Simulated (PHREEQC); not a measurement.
0.039 mol of Quartz (SiO2) reacts with 1 kg of water at 25 °C by the database's rate law, with 1 m² per mol, salt factor 1. Oxygen alone is held at its pressure in air (log pO2 = -0.68). No CO2 enters from the air. No other solid was allowed to form.

Base run: PHREEQC, ion-association model, phreeqc.dat. Each further column changes one thing. The table gives dissolved Si (mol/kgw).

```
time (s)      base  surface area ten times larger  temperature from 25 to 40 °C
--------  --------  -----------------------------  ----------------------------
100000    7.92e-11                       7.92e-10                      4.51e-10
158000    1.25e-10                        1.25e-9                      7.13e-10
251000    1.99e-10                        1.99e-9                       1.13e-9
398000    3.15e-10                        3.15e-9                       1.79e-9
1000000   7.93e-10                        7.92e-9                       4.51e-9
1580000    1.25e-9                        1.25e-8                       7.13e-9
2510000    1.99e-9                        1.99e-8                       1.13e-8
3980000    3.15e-9                        3.15e-8                       1.79e-8
6310000    5.00e-9                        5.00e-8                       2.85e-8
1.00e7     7.92e-9                        7.92e-8                       4.51e-8
2.51e7     1.99e-8                        1.99e-7                       1.13e-7
3.98e7     3.15e-8                        3.15e-7                       1.79e-7
6.31e7     5.00e-8                        4.99e-7                       2.84e-7
1.00e8     7.92e-8                        7.89e-7                       4.50e-7
```

 Constants without temperature data keep their 25 °C values here.
